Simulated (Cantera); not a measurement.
An adiabatic, constant-pressure homogeneous reactor starts with C₂H₄ : O₂ : N₂ = 1 : 5.56 : 20.9 (molar parts), equivalence ratio 0.54, at 1175 K and 100000 Pa.

Model: GRI-Mech 3.0 (53 species, 325 reactions), integrated in Cantera. GRI-Mech 3.0 was tuned for natural gas; its chemistry of ethylene as a main component is partial and can be far from experiment.

One state of this run: T (K) = 2354; x C₂H₄ = <1e-12; x O₂ = 0.0912; x N₂O = 5.50e-7; x H₂ = 0.000644; x H = 0.000326; x C₂H = <1e-12. x: mole fraction; the columns are a selection and need not sum to one.

Question: Which value of t (s) does it belong to?
(A) 0.0149
(B) 1.36e-5
(C) 0.000100
(D) 3.70e-5

Answer: A, 0.0149
